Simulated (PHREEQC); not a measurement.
Part of a PHREEQC output (ion-association model, phreeqc.dat) (species under 1e-09 mol/kgw left out):

```
Initial solution 1.

-----------------------------Solution composition------------------------------

	Elements           Molality       Moles

	F                 1.291e-01   1.291e-01
	N(-3)             4.100e-03   4.100e-03
	Si                1.000e-02   1.000e-02

----------------------------Description of solution----------------------------

                                       pH  =   1.767      Charge balance
                                       pe  =   4.000
    Specific Conductance (µS/cm,  25°C)  = 6530
                        Density (g/cm³)  =   0.99861
                               Volume (L)  =   1.00429
                        Activity of water  =   0.998
                 Ionic strength (mol/kgw)  =   3.378e-02
                       Mass of water (kg)  =   1.000e+00
                 Total alkalinity (eq/kg)  =  -1.250e-01
                       Temperature (°C)  =  25.00
                  Electrical balance (eq)  =   2.779e-13
 Percent error, 100*(Cat-|An|)/(Cat+|An|)  =   0.00
                               Iterations  =   9
                                  Total H  = 1.111138e+02
                                  Total O  = 5.550622e+01

----------------------------Distribution of species----------------------------

                                               Log       Log       Log    mole V
   Species          Molality    Activity  Molality  Activity     Gamma  cm³/mol

   H+              1.968e-02   1.711e-02    -1.706    -1.767    -0.061      0.00
   H2O             5.551e+01   9.983e-01     1.744    -0.001     0.000     18.07
F             1.291e-01
   HF              6.457e-02   6.507e-02    -1.190    -1.187     0.003     12.50
   SiF6-2          1.000e-02   5.152e-03    -2.000    -2.288    -0.288     43.15
   F-              3.030e-03   2.536e-03    -2.519    -2.596    -0.077     -1.17
   HF2-            7.507e-04   6.331e-04    -3.125    -3.199    -0.074     22.20
N(-3)         4.100e-03
   NH4+            4.100e-03   3.399e-03    -2.387    -2.469    -0.081     18.08
Si            1.000e-02
   SiF6-2          1.000e-02   5.152e-03    -2.000    -2.288    -0.288     43.15

------------------------------Saturation indices-------------------------------

  Phase               SI** log IAP   log K(298 K,   1 atm)

  Chalcedony       -6.28     -9.83   -3.55  SiO2
  H2(g)           -11.58    -14.68   -3.10  H2
  H2O(g)           -1.50     -0.00    1.50  H2O
  NH3(g)          -11.74     -9.95    1.80  NH3
  O2(g)           -60.12    -63.01   -2.89  O2
  Quartz           -5.85     -9.83   -3.98  SiO2
  SiO2(a)          -7.12     -9.83   -2.71  SiO2

**For a gas, SI = log10(fugacity). Fugacity = pressure * phi / 1 atm.
  For ideal gases, phi = 1.
```

Question: What share of the F does its main species hold, and what mean charge does dissolved F carry?

Answer: HF holds 50 % of the F; over all its species the charge per F is -0.18.

This is a speciation only: nothing precipitates in the calculation. SiF6-2 is the database's only silicon fluoride. Rows of some solids may be left out of the saturation table. The pe isn't typed and stays at its default of 4, so the indices of metals, sulfur and redox gases mean little. The printed conductance leaves out ions that have no diffusion coefficient in the database.
